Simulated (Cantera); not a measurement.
An isothermal, constant-pressure homogeneous reactor starts with C2H4 : O2 : N2 = 0.0065 : 0.008 : 1 (molar parts), equivalence ratio 2.4, at 1223 K and 0.540 bar.

Cantera simulation using GRI-Mech 3.0 (53 species, 325 reactions); the numbers are that mechanism's predictions, not measurements. GRI-Mech 3.0 was tuned for natural gas; its chemistry of ethylene as a main component is partial and can be far from experiment.

x: mole fraction; the columns are a selection and need not sum to one.

| t (s) | x C2H4 | x O2 | x CH2 | x HO2 | x CH3 |
|---|---|---|---|---|---|
| 6.00e-5 | 0.00641 | 0.00789 | <1e-12 | 1.05e-12 | 1.26e-12 |
| 0.000143 | 0.00641 | 0.00789 | <1e-12 | 7.87e-12 | 9.67e-12 |
| 0.000340 | 0.00641 | 0.00789 | <1e-12 | 1.38e-10 | 1.70e-10 |
| 0.000811 | 0.00641 | 0.00789 | <1e-12 | 3.80e-8 | 4.69e-8 |
| 0.00193 | 0.00427 | 0.00591 | 1.26e-6 | 1.21e-5 | 0.000101 |
| 0.00460 | 0.00231 | 0.00345 | 3.53e-7 | 2.96e-6 | 5.42e-5 |
| 0.0110 | (withheld) | (withheld) | (withheld) | (withheld) | (withheld) |
| 0.0261 | 0.000703 | 0.00109 | 7.53e-8 | 3.01e-7 | 1.76e-5 |
| 0.0621 | (withheld) | (withheld) | (withheld) | (withheld) | (withheld) |
| 0.148 | 0.000201 | 0.000289 | 7.21e-9 | 4.12e-8 | 4.59e-6 |
| 0.353 | 0.000112 | 0.000144 | 1.88e-9 | 1.58e-8 | 2.31e-6 |
| 0.840 | 6.61e-5 | 6.87e-5 | 4.64e-10 | 5.47e-9 | 1.14e-6 |
| 2.00 | 4.45e-5 | 3.08e-5 | 1.11e-10 | 1.60e-9 | 5.56e-7 |

### Question
What belongs in the gaps?

### Answer

- 0.0110, x C2H4: 0.00132
- 0.0110, x O2: 0.00203
- 0.0110, x CH2: 1.75e-7
- 0.0110, x HO2: 9.46e-7
- 0.0110, x CH3: 3.23e-5
- 0.0621, x C2H4: 0.000373
- 0.0621, x O2: 0.000566
- 0.0621, x CH2: 2.51e-8
- 0.0621, x HO2: 1.06e-7
- 0.0621, x CH3: 9.07e-6
